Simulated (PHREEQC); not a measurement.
Solution (20 °C): 0.01 mol/kgw H2SO4, 0.0025 mol/kgw CuSO4 and 0.00031 mol/kgw Na2SO4. Closed to the air; pH follows from the charge balance.

All values are PHREEQC results (ion-association model, phreeqc.dat), not measurements.

Each row changes one thing in this solution. No solid was allowed to form.

```json
[
 {"case": "as made", "pH": "1.88", "ionic strength (mol/kgw)": "0.0278", "SO4-2 (mol/kgw)": "0.00699", "HSO4- (mol/kgw)": "0.00507", "NaSO4- (mol/kgw)": "1.11e-5"},
 {"case": "diluted 2-fold with water", "pH": "2.14", "ionic strength (mol/kgw)": "0.0155", "SO4-2 (mol/kgw)": "0.00422", "HSO4- (mol/kgw)": "0.00188", "NaSO4- (mol/kgw)": "?"},
 {"case": "CuSO4 left out", "pH": "1.86", "ionic strength (mol/kgw)": "0.0218", "SO4-2 (mol/kgw)": "0.00575", "HSO4- (mol/kgw)": "0.00455", "NaSO4- (mol/kgw)": "?"},
 {"case": "temperature from 20 to 5 °C", "pH": "1.86", "ionic strength (mol/kgw)": "0.0293", "SO4-2 (mol/kgw)": "0.00770", "HSO4- (mol/kgw)": "0.00438", "NaSO4- (mol/kgw)": "1.11e-5"},
 {"case": "0.00016 mol/kgw NaOH added", "pH": "1.89", "ionic strength (mol/kgw)": "0.0279", "SO4-2 (mol/kgw)": "0.00702", "HSO4- (mol/kgw)": "0.00505", "NaSO4- (mol/kgw)": "1.41e-5"},
 {"case": "Na2SO4 from 0.00031 to 0.00155 mol/kgw", "pH": "1.90", "ionic strength (mol/kgw)": "0.0306", "SO4-2 (mol/kgw)": "0.00781", "HSO4- (mol/kgw)": "0.00542", "NaSO4- (mol/kgw)": "?"},
 {"case": "temperature from 20 to 55 °C", "pH": "1.95", "ionic strength (mol/kgw)": "0.0239", "SO4-2 (mol/kgw)": "0.00498", "HSO4- (mol/kgw)": "0.00714", "NaSO4- (mol/kgw)": "9.77e-6"},
 {"case": "0.0024 mol/kgw Al2(SO4)3 added", "pH": "?", "ionic strength (mol/kgw)": "0.0372", "SO4-2 (mol/kgw)": "0.00895", "HSO4- (mol/kgw)": "0.00578", "NaSO4- (mol/kgw)": "1.32e-5"},
 {"case": "0.0087 mol/kgw Sr(NO3)2 added", "pH": "1.87", "ionic strength (mol/kgw)": "0.0494", "SO4-2 (mol/kgw)": "0.00629", "HSO4- (mol/kgw)": "0.00420", "NaSO4- (mol/kgw)": "8.65e-6"}
]
```

Problem. Complete the blanks.

Solution. 
- diluted 2-fold with water, NaSO4- (mol/kgw): 3.86e-6
- CuSO4 left out, NaSO4- (mol/kgw): 9.73e-6
- Na2SO4 from 0.00031 to 0.00155 mol/kgw, NaSO4- (mol/kgw): 6.07e-5
- 0.0024 mol/kgw Al2(SO4)3 added, pH: 1.91

Complexes and solids missing from the database can't appear. Some of these states are supersaturated (in Celestite, for instance). Away from 25 °C the constants follow the database's enthalpies or fits; those with neither stay at their 25 °C values.
